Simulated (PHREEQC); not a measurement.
PHREEQC input (ion-association model, wateq4f.dat):

```
SOLUTION 1
  temp 10
  units mol/kgw
  pH 7 charge
  B 0.075
  F 0.3
  Na 0.075
  C(4) 1 CO2(g) -2
END
```

Output (species under 1e-10 mol/kgw left out):

```
Initial solution 1.

-----------------------------Solution composition------------------------------

	Elements           Molality       Moles

	B                 7.500e-02   7.500e-02
	C(4)              5.285e-04   5.285e-04  Equilibrium with CO2(g)
	F                 3.000e-01   3.000e-01
	Na                7.500e-02   7.500e-02

----------------------------Description of solution----------------------------

                                       pH  =   2.726      Charge balance
                                       pe  =   4.000
                        Activity of water  =   0.997
                 Ionic strength (mol/kgw)  =   7.716e-02
                       Mass of water (kg)  =   1.000e+00
                 Total alkalinity (eq/kg)  =  -2.250e-01
                       Total CO2 (mol/kg)  =   5.285e-04
                       Temperature (°C)  =  10.00
                  Electrical balance (eq)  =  -1.534e-11
 Percent error, 100*(Cat-|An|)/(Cat+|An|)  =  -0.00
                               Iterations  =  12
                                  Total H  = 1.110279e+02
                                  Total O  = 5.551501e+01

----------------------------Distribution of species----------------------------

                                               Log       Log       Log    mole V
   Species          Molality    Activity  Molality  Activity     Gamma  cm³/mol

   H+              2.242e-03   1.881e-03    -2.649    -2.726    -0.076      0.00
   H2O             5.551e+01   9.973e-01     1.744    -0.001     0.000     18.02
B             7.500e-02
   BF4-            6.980e-02   5.384e-02    -1.156    -1.269    -0.113     (0)
   BF3OH-          3.654e-03   2.818e-03    -2.437    -2.550    -0.113     (0)
   H3BO3           9.971e-04   1.015e-03    -3.001    -2.994     0.008     (0)
   BF2(OH)2-       5.434e-04   4.191e-04    -3.265    -3.378    -0.113     (0)
   BF(OH)3-        1.081e-06   8.341e-07    -5.966    -6.079    -0.113     (0)
   H2BO3-          3.018e-10   2.328e-10    -9.520    -9.633    -0.113     (0)
C(4)          5.285e-04
   CO2             5.283e-04   5.378e-04    -3.277    -3.269     0.008     (0)
   HCO3-           1.215e-07   9.811e-08    -6.915    -7.008    -0.093     (0)
   NaHCO3          3.257e-09   3.316e-09    -8.487    -8.479     0.008     (0)
F             3.000e-01
   BF4-            6.980e-02   5.384e-02    -1.156    -1.269    -0.113     (0)
   HF              5.198e-03   5.291e-03    -2.284    -2.276     0.008     (0)
   BF3OH-          3.654e-03   2.818e-03    -2.437    -2.550    -0.113     (0)
   F-              3.101e-03   2.435e-03    -2.508    -2.613    -0.105     (0)
   BF2(OH)2-       5.434e-04   4.191e-04    -3.265    -3.378    -0.113     (0)
   H2F2            1.208e-04   1.230e-04    -3.918    -3.910     0.008     (0)
   NaF             8.274e-05   8.422e-05    -4.082    -4.075     0.008     (0)
   HF2-            5.443e-05   4.274e-05    -4.264    -4.369    -0.105     (0)
   BF(OH)3-        1.081e-06   8.341e-07    -5.966    -6.079    -0.113     (0)
Na            7.500e-02
   Na+             7.492e-02   6.010e-02    -1.125    -1.221    -0.096     (0)
   NaF             8.274e-05   8.422e-05    -4.082    -4.075     0.008     (0)
   NaHCO3          3.257e-09   3.316e-09    -8.487    -8.479     0.008     (0)

------------------------------Saturation indices-------------------------------

  Phase               SI** log IAP   log K(283 K,   1 atm)

  CO2(g)           -2.00     -3.27   -1.27  CO2
  H2(g)           -13.45    -16.53   -3.08  H2
  H2O(g)           -1.92     -0.00    1.92  H2O
  Nahcolite        -7.54     -8.23   -0.69  NaHCO3
  Natron          -15.30    -17.22   -1.92  Na2CO3:10H2O
  O2(g)           -61.65    -64.41   -2.77  O2
  Thermonatrite   -17.45    -17.21    0.23  Na2CO3:H2O
  Trona           -25.35    -25.44   -0.10  NaHCO3:Na2CO3:2H2O

**For a gas, SI = log10(fugacity). Fugacity = pressure * phi / 1 atm.
  For ideal gases, phi = 1.
```

Precipitation was switched off in this run. Species that the database lacks are ignored. Constants without temperature data keep their 25 °C values here. Real BF4- forms and hydrolyses slowly; the run takes it at equilibrium. Rows of some solids may be left out of the saturation table. The pe isn't typed and stays at its default of 4, so the indices of metals, sulfur and redox gases mean little. Solids whose constants lack an enthalpy keep their 25 °C log K in the table.
